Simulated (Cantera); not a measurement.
Thermodynamics of silicon etching in halogen gases, feed Si + Br2 + N2

Input: 1 mol Si, 0.95 mol Br2, 0.61 mol N2, equilibrated at 0.450 bar.

These are equilibrium values from Cantera (NASA tables, ideal gas, pure condensed phases), not measurements of a reactor. Candidate condensed phases: Br2, Si, Si3N4; 13 gas species. N2 is the only nitrogen source here; it is nearly inert below about 1500 K, so the nitride shown seldom forms there in practice. The tables' values for SiBr3 are old estimates; treat these amounts as uncertain. Kinetics and transport are ignored.

```
T (K)  log p SiBr4  log p N2  log p SiBr3  log p SiBr2  n Si3N4(s)
-----  -----------  --------  -----------  -----------  ----------
598          -0.54     -0.80       -10.62         <-12       0.175
698          -0.54     -0.80        -8.48         <-12       0.175
798          -0.54     -0.80        -6.88       -10.00       0.175
898          -0.54     -0.80        -5.65        -7.98       0.175
998          -0.54     -0.80        -4.66        -6.38       0.175
1098         -0.54     -0.80        -3.85        -5.08       0.175
1198         -0.54     -0.80        -3.18        -3.99       0.175
1298         -0.54     -0.80        -2.62        -3.08       0.175
1398         -0.56     -0.80        -2.15        -2.31       0.173
```
log p: log10 of the partial pressure in bar; n: condensed amount in mol.

From 598 K to 1398 K the condensed part is Si3N4(s). The main Si-bearing gas is SiBr4 throughout.
